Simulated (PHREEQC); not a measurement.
Part of a PHREEQC output (ion-association model, phreeqc.dat) (species under 1e-09 mol/kgw left out):

```
Initial solution 1.

-----------------------------Solution composition------------------------------

	Elements           Molality       Moles

	B                 5.400e-03   5.400e-03
	Cl                1.760e-01   1.760e-01
	S(6)              1.100e-03   1.100e-03
	Zn                8.800e-02   8.800e-02

----------------------------Description of solution----------------------------

                                       pH  =   2.765      Charge balance
                                       pe  =   4.000
    Specific Conductance (µS/cm,  20°C)  = 13801
                        Density (g/cm³)  =   1.00930
                               Volume (L)  =   1.00310
                        Activity of water  =   0.996
                 Ionic strength (mol/kgw)  =   2.469e-01
                       Mass of water (kg)  =   1.000e+00
                 Total alkalinity (eq/kg)  =  -2.200e-03
                       Temperature (°C)  =  20.00
                  Electrical balance (eq)  =   3.415e-14
 Percent error, 100*(Cat-|An|)/(Cat+|An|)  =   0.00
                               Iterations  =   9
                                  Total H  = 1.110308e+02
                                  Total O  = 5.552682e+01

----------------------------Distribution of species----------------------------

                                               Log       Log       Log    mole V
   Species          Molality    Activity  Molality  Activity     Gamma  cm³/mol

   H+              2.174e-03   1.719e-03    -2.663    -2.765    -0.102      0.00
   H2O             5.551e+01   9.955e-01     1.744    -0.002     0.000     18.05
B             5.400e-03
   H3BO3           5.400e-03   5.716e-03    -2.268    -2.243     0.025     38.83
   H2BO3-          2.354e-09   1.744e-09    -8.628    -8.759    -0.130     (0)
Cl            1.760e-01
   Cl-             1.665e-01   1.168e-01    -0.779    -0.932    -0.154     18.32
   ZnCl+           7.848e-03   5.528e-03    -2.105    -2.257    -0.152    -19.75
   ZnCl2           6.261e-04   6.627e-04    -3.203    -3.179     0.025    112.53
   ZnCl3-          1.196e-04   8.427e-05    -3.922    -4.074    -0.152     14.97
   ZnCl4-2         1.698e-05   4.740e-06    -4.770    -5.324    -0.554    146.85
   ZnOHCl          4.656e-08   4.928e-08    -7.332    -7.307     0.025     (0)
S(6)          1.100e-03
   ZnSO4           6.001e-04   6.352e-04    -3.222    -3.197     0.025     22.58
   SO4-2           4.693e-04   1.281e-04    -3.329    -3.892    -0.564     15.47
   HSO4-           2.598e-05   1.924e-05    -4.585    -4.716    -0.130     40.31
   Zn(SO4)2-2      2.286e-06   6.878e-07    -5.641    -6.163    -0.522    -13.86
Zn            8.800e-02
   Zn+2            7.879e-02   2.200e-02    -1.104    -1.658    -0.554    -24.13
   ZnCl+           7.848e-03   5.528e-03    -2.105    -2.257    -0.152    -19.75
   ZnCl2           6.261e-04   6.627e-04    -3.203    -3.179     0.025    112.53
   ZnSO4           6.001e-04   6.352e-04    -3.222    -3.197     0.025     22.58
   ZnCl3-          1.196e-04   8.427e-05    -3.922    -4.074    -0.152     14.97
   ZnCl4-2         1.698e-05   4.740e-06    -4.770    -5.324    -0.554    146.85
   Zn(SO4)2-2      2.286e-06   6.878e-07    -5.641    -6.163    -0.522    -13.86
   ZnOHCl          4.656e-08   4.928e-08    -7.332    -7.307     0.025     (0)
   ZnOH+           1.282e-08   9.496e-09    -7.892    -8.022    -0.130     (0)

------------------------------Saturation indices-------------------------------

  Phase               SI** log IAP   log K(293 K,   1 atm)

  H2(g)           -13.57    -16.66   -3.09  H2
  H2O(g)           -1.64     -0.00    1.63  H2O
  O2(g)           -57.86    -60.71   -2.85  O2
  Zn(OH)2(e)       -7.63      3.87   11.50  Zn(OH)2

**For a gas, SI = log10(fugacity). Fugacity = pressure * phi / 1 atm.
  For ideal gases, phi = 1.
```

Problem. What share of the Zn does its main species hold, and what mean charge does dissolved Zn carry?

Solution. Zn+2 holds 90 % of the Zn; over all its species the charge per Zn is 1.88.

This is a speciation only: nothing precipitates in the calculation. Rows of some solids may be left out of the saturation table. The pe isn't typed and stays at its default of 4, so the indices of metals, sulfur and redox gases mean little. The printed conductance leaves out ions that have no diffusion coefficient in the database.
